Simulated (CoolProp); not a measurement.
The fluid at 293.15 K and 0.257 MPa flows at 0.11 m/s in a round tube of 20 mm bore and 0.25 µm roughness, fully developed (64/Re and Nu = 3.66 if laminar; Colebrook and Gnielinski if turbulent). The same conditions are run with several fluids, on thermodynamics alone (safety and materials aside).

The numbers come from the reference Helmholtz-energy equation of state of each fluid (ammonia: Gao 2020; CHF3 (R23): Penoncello 2003; normal hydrogen: Leachman 2009; R407C: Lemmon 2003) in CoolProp. Blends and air are pseudo-pure fits.

```
fluid            Reynolds number  Darcy friction factor  pressure drop (Pa/m)  heat-transfer coefficient (W/(m² K))  mass flow (kg/h)
---------------  ---------------  ---------------------  --------------------  ------------------------------------  ----------------
ammonia                      413                  0.155                0.0868                                  4.52             0.230
CHF3 (R23)                  1130                 0.0566                 0.129                                  2.48             0.938
normal hydrogen             53.1                   1.21                0.0774                                  33.6               ___
R407C                        ___                    ___                 0.106                                  2.38              1.18
```

**Question.** Complete the blanks.

**Answer.** 
- normal hydrogen, mass flow (kg/h): 0.0264
- R407C, Reynolds number: 1740
- R407C, Darcy friction factor: 0.0368

Transport values come from each fluid's own correlations.
